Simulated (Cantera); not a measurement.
Standard-state values (1 bar) from the NASA 1993 polynomials, evaluated with Cantera. Values are per mole of reaction as written; species without (g) are pure solids or liquids, kept so even where they would boil at 1 bar.

**Question.** Between 2398 and 2998 K, where is each reaction favourable under standard conditions?
- V + O2(g) ⇌ VO2(g)
- 0.6667 Cr + O2(g) ⇌ 0.6667 CrO3(g)
- 1.333 V + O2(g) ⇌ 0.6667 V2O3

**Answer.** 
- V + O2(g) ⇌ VO2(g): ΔG° is -277 kJ at 2398 K and -273 kJ at 2998 K; it stays negative (K > 1). ΔH° is -302 kJ and ΔS° -10 J/K at 2998 K.
- 0.6667 Cr + O2(g) ⇌ 0.6667 CrO3(g): ΔG° is -76 kJ at 2398 K and -37 kJ at 2998 K; it stays negative (K > 1). ΔH° is -233 kJ and ΔS° -65 J/K at 2998 K.
- 1.333 V + O2(g) ⇌ 0.6667 V2O3: ΔG° is -429 kJ at 2398 K and -354 kJ at 2998 K; it stays negative (K > 1). ΔH° is -726 kJ and ΔS° -124 J/K at 2998 K.
